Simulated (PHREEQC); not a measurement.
0.29 g of hydrous ferric oxide (600 m²/g; 0.2 weak and 0.005 strong sites per Fe, Dzombak-Morel constants, diffuse double layer) in 1 kg of water with 0.001 mol/kgw of an inert sodium salt and 0.00014 mol/kgw Na2SO4 and 0.0012 mol/kgw NaF, at 25 °C; the pH is set by adding NaOH or the inert anion's acid. O2 is buffered at 0.21 atm. No CO2 enters from the air. No solid was allowed to form.

Base run: PHREEQC, ion-association model, wateq4f.dat. Each further column changes one thing. The table gives F sorbed (%).

```csv
pH,base,no electrostatic term (-no_edl),background salt from 0.001 to 0.0001 mol/kgw,oxide from 0.29 to 1.4 g/kgw,0.00051 mol/kgw CdCl2 added
4,28.6,1.3,28.9,97.1,28.3
5.5,21.3,1.5,21.4,79.8,21.4
6.5,13.2,1.6,13.3,?,?
8,2.1,2.0,?,9.7,5.3
9.5,0.1,0.5,0.1,0.5,0.3
10.5,0.0,0.1,0.0,0.1,0.0
12,0.0,0.0,0.0,0.0,0.0
```

Question: Complete the blanks.

Answer: 
- 6.5, oxide from 0.29 to 1.4 g/kgw: 50.6
- 6.5, 0.00051 mol/kgw CdCl2 added: 13.6
- 8, background salt from 0.001 to 0.0001 mol/kgw: 2.2

 In at least one series the solution becomes supersaturated in solids that the run did not let form, among them Cd(OH)2.
